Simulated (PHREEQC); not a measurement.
PHREEQC input (ion-association model, phreeqc.dat):

```
SOLUTION 1
  temp 90
  units mol/kgw
  pH 7 charge
  S(6) 0.006
  Zn 0.006
  Cl 0.26
  Mg 0.13
END
```

Output (species under 1e-08 mol/kgw left out):

```
Initial solution 1.

-----------------------------Solution composition------------------------------

	Elements           Molality       Moles

	Cl                2.600e-01   2.600e-01
	Mg                1.300e-01   1.300e-01
	S(6)              6.000e-03   6.000e-03
	Zn                6.000e-03   6.000e-03

----------------------------Description of solution----------------------------

                                       pH  =   5.189      Charge balance
                                       pe  =   4.000
    Specific Conductance (µS/cm,  90°C)  = 58206
                        Density (g/cm³)  =   0.97651
                               Volume (L)  =   1.03772
                        Activity of water  =   0.993
                 Ionic strength (mol/kgw)  =   3.859e-01
                       Mass of water (kg)  =   1.000e+00
                 Total alkalinity (eq/kg)  =   8.779e-17
                       Temperature (°C)  =  90.00
                  Electrical balance (eq)  =   6.110e-18
 Percent error, 100*(Cat-|An|)/(Cat+|An|)  =   0.00
                               Iterations  =   9
                                  Total H  = 1.110125e+02
                                  Total O  = 5.553023e+01

----------------------------Distribution of species----------------------------

                                               Log       Log       Log    mole V
   Species          Molality    Activity  Molality  Activity     Gamma  cm³/mol

   H+              8.642e-06   6.477e-06    -5.063    -5.189    -0.125      0.00
   OH-             9.769e-08   6.038e-08    -7.010    -7.219    -0.209     -3.73
   H2O             5.551e+01   9.933e-01     1.744    -0.003     0.000     18.66
Cl            2.600e-01
   Cl-             2.553e-01   1.614e-01    -0.593    -0.792    -0.199     17.81
   ZnCl+           3.136e-03   1.993e-03    -2.504    -2.701    -0.197     16.89
   ZnCl2           3.819e-04   4.174e-04    -3.418    -3.379     0.039     36.17
   ZnCl3-          1.639e-04   1.041e-04    -3.785    -3.982    -0.197     16.68
   ZnCl4-2         6.550e-05   1.286e-05    -4.184    -4.891    -0.707    152.92
   ZnOHCl          3.270e-07   3.574e-07    -6.485    -6.447     0.039     (0)
Mg            1.300e-01
   Mg+2            1.250e-01   3.175e-02    -0.903    -1.498    -0.595    -22.75
   MgSO4           4.994e-03   5.458e-03    -2.302    -2.263     0.039      7.11
   MgOH+           3.114e-06   2.189e-06    -5.507    -5.660    -0.153     (0)
S(6)          6.000e-03
   MgSO4           4.994e-03   5.458e-03    -2.302    -2.263     0.039      7.11
   SO4-2           9.790e-04   1.855e-04    -3.009    -3.732    -0.722     18.24
   ZnSO4           2.616e-05   2.859e-05    -4.582    -4.544     0.039     16.32
   HSO4-           9.172e-07   6.398e-07    -6.038    -6.194    -0.156     42.04
   Zn(SO4)2-2      1.208e-07   2.859e-08    -6.918    -7.544    -0.626     16.48
Zn            6.000e-03
   ZnCl+           3.136e-03   1.993e-03    -2.504    -2.701    -0.197     16.89
   Zn+2            2.220e-03   4.359e-04    -2.654    -3.361    -0.707    -27.12
   ZnCl2           3.819e-04   4.174e-04    -3.418    -3.379     0.039     36.17
   ZnCl3-          1.639e-04   1.041e-04    -3.785    -3.982    -0.197     16.68
   ZnCl4-2         6.550e-05   1.286e-05    -4.184    -4.891    -0.707    152.92
   ZnSO4           2.616e-05   2.859e-05    -4.582    -4.544     0.039     16.32
   ZnOH+           6.020e-06   4.199e-06    -5.220    -5.377    -0.156     (0)
   ZnOHCl          3.270e-07   3.574e-07    -6.485    -6.447     0.039     (0)
   Zn(SO4)2-2      1.208e-07   2.859e-08    -6.918    -7.544    -0.626     16.48

------------------------------Saturation indices-------------------------------

  Phase               SI** log IAP   log K(363 K,   1 atm)

  H2(g)           -18.64    -21.76   -3.12  H2
  H2O(g)           -0.17     -0.00    0.16  H2O
  O2(g)           -28.53    -31.65   -3.11  O2
  Zn(OH)2(e)       -4.49      7.01   11.50  Zn(OH)2

**For a gas, SI = log10(fugacity). Fugacity = pressure * phi / 1 atm.
  For ideal gases, phi = 1.
```

Precipitation was switched off in this run. Species that the database lacks are ignored. Away from 25 °C the constants follow the database's enthalpies or fits; those with neither stay at their 25 °C values. Rows of some solids may be left out of the saturation table. The pe isn't typed and stays at its default of 4, so the indices of metals, sulfur and redox gases mean little. Solids whose constants lack an enthalpy keep their 25 °C log K in the table.
